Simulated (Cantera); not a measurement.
Charge: 1 mol Si, a varied amount of H2O, 92 mol N2, held at 1.70 Pa.

Method: chemical equilibrium by Gibbs-energy minimisation in Cantera with the NASA 1993 tables (ideal gas, pure condensed phases). Candidate condensed phases: H2O, Si, SiO2, Si2N2O, Si3N4; 35 gas species. N2 is the only nitrogen source here; it is nearly inert below about 1500 K, so the nitride shown seldom forms there in practice. Mutual solubility and eutectic melting of coexisting phases are not modelled. The tables hold silica as quartz up to 1696 K and as liquid above; real silica turns to tridymite and cristobalite and melts near 1996 K. Kinetics and transport are ignored.

Stable condensed phases, one row left out:

```
T in K \ n(H2O) in mol
         0.35 0.45 0.57 0.72 0.91  1.2  1.5  1.9  2.4
   2150     A    A    A    A    A    A    A    A    A
   2050     A    A    A    A    A    A    A    A    A
   1950     A    A    A    A    A    A    A    A    A
   1850     A    A    A    A    A    A    A    A    A
   1750     A    A    A    A    A    A    A    A    A
   1650     A    A    A    A    A    A    B    B    B
   1450     C    C    C    C    C    B    B    B    B
   1350     D    D    E    E    E    B    B    B    B
   1250     D    D    E    F    F    F    F    B    B
   1150     D    D    F    F    F    F    F    F    B
   1050     D    D    F    F    F    F    F    F    B
    950     D    D    F    F    F    F    F    F    B
```

A: gas only; B: SiO2; C: Si; D: Si2N2O + Si3N4; E: Si2N2O; F: SiO2 + Si2N2O.

Problem. Give the row for 1550 K.

Solution. 0.35: Si; 0.45: Si; 0.57: Si; 0.72: Si; 0.91: gas only; 1.2: SiO2; 1.5: SiO2; 1.9: SiO2; 2.4: SiO2.
